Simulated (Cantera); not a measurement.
## Stirred combustor or abatement burner

A perfectly stirred reactor is fed with CH₃OH : O₂ : N₂ = 1 : 1.5 : 5.64 (molar parts), equivalence ratio 1.0, at 1.00 atm; it is adiabatic with a 350 K inlet, and is followed from long to short residence time, starting on the burning branch (τ in s: 0.071, 0.03, 0.012, 0.0052, 0.0022, 0.00091, 0.00038, 0.00016, 6.6e-05, 2.8e-05).

Computed with Cantera and GRI-Mech 3.0 (53 species, 325 reactions). GRI-Mech 3.0 was tuned for natural gas; its chemistry of methanol as a main component is partial and can be far from experiment.

```tsv
τ (s)	T (K)	x CH₃OH	x O₂	x CH₂CO	x H₂O₂	x CH₂	x HO₂
0.071	2217	1.28e-6	0.00786	2.11e-10	8.60e-8	2.73e-8	1.05e-6
0.030	2193	2.53e-6	0.00934	3.82e-10	1.03e-7	4.45e-8	1.41e-6
0.012	2153	4.93e-6	0.0115	7.27e-10	1.34e-7	7.47e-8	2.12e-6
0.0052	2104	8.87e-6	0.0139	1.51e-9	1.77e-7	1.37e-7	3.26e-6
0.0022	2044	1.64e-5	0.0167	3.81e-9	2.41e-7	2.94e-7	5.20e-6
0.00091	1977	3.21e-5	0.0198	1.14e-8	3.32e-7	6.82e-7	8.40e-6
0.00038	1910	6.76e-5	0.0231	3.92e-8	4.56e-7	1.57e-6	1.39e-5
0.00016	1839	0.000161	0.0278	1.70e-7	6.31e-7	3.57e-6	2.66e-5
6.6e-5	1713	0.000689	0.0410	1.62e-6	1.27e-6	8.47e-6	0.000116
2.8e-5	350	0.123	0.184	<1e-12	<1e-12	<1e-12	<1e-12
```
x: mole fraction; the columns are a selection and need not sum to one.
